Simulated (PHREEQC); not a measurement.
PHREEQC input (ion-association model, wateq4f.dat):

```
SOLUTION 1
  temp 25
  units mmol/kgw
  pH 7 charge
  S(6) 7.3
  Cs 14.6
END
```

Output (species under 1e-08 mol/kgw left out):

```
Initial solution 1.

-----------------------------Solution composition------------------------------

	Elements           Molality       Moles

	Cs                1.460e-02   1.460e-02
	S(6)              7.300e-03   7.300e-03

----------------------------Description of solution----------------------------

                                       pH  =   7.069      Charge balance
                                       pe  =   4.000
                        Activity of water  =   1.000
                 Ionic strength (mol/kgw)  =   2.190e-02
                       Mass of water (kg)  =   1.000e+00
                 Total alkalinity (eq/kg)  =  -7.878e-17
                       Temperature (°C)  =  25.00
                  Electrical balance (eq)  =   1.820e-11
 Percent error, 100*(Cat-|An|)/(Cat+|An|)  =   0.00
                               Iterations  =   3
                                  Total H  = 1.110124e+02
                                  Total O  = 5.553542e+01

----------------------------Distribution of species----------------------------

                                               Log       Log       Log    mole V
   Species          Molality    Activity  Molality  Activity     Gamma  cm³/mol

   OH-             1.361e-07   1.173e-07    -6.866    -6.931    -0.065     (0)
   H+              9.626e-08   8.530e-08    -7.017    -7.069    -0.053      0.00
   H2O             5.551e+01   9.996e-01     1.744    -0.000     0.000     18.07
Cs            1.460e-02
   Cs+             1.460e-02   1.265e-02    -1.836    -1.898    -0.062     (0)
S(6)          7.300e-03
   SO4-2           7.300e-03   4.165e-03    -2.137    -2.380    -0.244     (0)
   HSO4-           3.983e-08   3.454e-08    -7.400    -7.462    -0.062     (0)

------------------------------Saturation indices-------------------------------

  Phase               SI** log IAP   log K(298 K,   1 atm)

  H2(g)           -22.14    -25.29   -3.15  H2
  H2O(g)           -1.51     -0.00    1.51  H2O
  O2(g)           -38.91    -41.80   -2.89  O2

**For a gas, SI = log10(fugacity). Fugacity = pressure * phi / 1 atm.
  For ideal gases, phi = 1.
```

No solid was allowed to form. Species that the database lacks are ignored. Rows of some solids may be left out of the saturation table. The pe isn't typed and stays at its default of 4, so the indices of metals, sulfur and redox gases mean little.
